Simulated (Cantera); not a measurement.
Mixture: C2H4 : O2 : N2 = 1 : 1.67 : 6.27 (molar parts), equivalence ratio 1.8, at 19500 Torr, adiabatic and at constant pressure. Ignition delay is the time to a rise of 400 K.

Cantera simulation using GRI-Mech 3.0 (53 species, 325 reactions); the numbers are that mechanism's predictions, not measurements. GRI-Mech 3.0 was tuned for natural gas; its chemistry of ethylene as a main component is partial and can be far from experiment. The pressure lies above the range GRI-Mech 3.0 was tuned for (to about 10 atm).

**Question.** What does this change do: pressure from 19500 Torr to 615 Torr?

**Answer.** 
```csv
quantity,before,after
delay at 1275 K,0.187 ms,0.151 ms
delay at 1325 K,67.2 µs,92.0 µs
delay at 1375 K,26.3 µs,63.7 µs
delay at 1425 K,11.2 µs,47.5 µs
delay at 1475 K,5.33 µs,37.1 µs
delay at 1525 K,2.91 µs,30.0 µs
apparent activation energy between 1425 and 1525 K,240 kJ/mol,83 kJ/mol
```
Where the delays flatten at high temperature, the 400 K rule measures the pace of heat release, not the induction time.
